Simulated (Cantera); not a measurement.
# Adiabatic ignition

An adiabatic, constant-pressure homogeneous reactor starts with CH4 : O2 : N2 = 1 : 1.05 : 11.6 (molar parts), equivalence ratio 1.9, at 1400 K and 1.00 bar.

Model: GRI-Mech 3.0 (53 species, 325 reactions), integrated in Cantera.

```tsv
t (s)	T (K)	x CH4	x O2	x HCN	x CH2O	x C2H6	x H2O2	x HCO
2.00e-6	1400	0.0733	0.0769	<1e-12	2.79e-11	<1e-12	3.11e-11	<1e-12
6.53e-6	1400	0.0733	0.0769	<1e-12	3.44e-10	<1e-12	3.02e-10	<1e-12
2.13e-5	1400	0.0733	0.0769	<1e-12	4.04e-9	1.24e-11	2.44e-9	<1e-12
6.96e-5	1400	0.0733	0.0769	<1e-12	4.91e-8	5.21e-10	1.29e-8	<1e-12
0.000227	1400	0.0733	0.0769	<1e-12	7.16e-7	2.93e-8	3.87e-8	3.53e-12
0.000742	1400	0.0732	0.0769	<1e-12	1.15e-5	2.11e-6	4.48e-8	1.03e-10
0.00242	1401	0.0730	0.0768	<1e-12	0.000106	4.87e-5	7.51e-8	1.65e-9
0.00792	1411	0.0706	0.0753	<1e-12	0.000647	0.000487	4.20e-7	2.61e-8
0.0258	1977	0.000604	4.84e-8	4.32e-5	8.55e-7	5.44e-8	2.71e-11	1.55e-8
0.0844	1971	3.12e-5	3.80e-8	2.02e-5	3.45e-8	1.26e-10	2.01e-11	7.79e-9
0.276	1971	4.12e-11	4.19e-8	5.09e-7	1.70e-9	<1e-12	2.21e-11	7.88e-9
0.900	1971	1.89e-11	4.19e-8	1.29e-7	1.70e-9	<1e-12	2.21e-11	7.88e-9
```
x: mole fraction; the columns are a selection and need not sum to one.

```yaml
time_of_steepest_temperature_rise: 14.1 ms
temperature at 0.900 s: 1971 K
equilibrium_temperature: 1971 K
x(CH4) at 0.900 s: 1.89e-11 (gas-phase equilibrium 2.04e-11)
x(O2) at 0.900 s: 4.19e-8 (gas-phase equilibrium 4.20e-8)
x(HCN) at 0.900 s: 1.29e-7 (gas-phase equilibrium 3.46e-8)
```
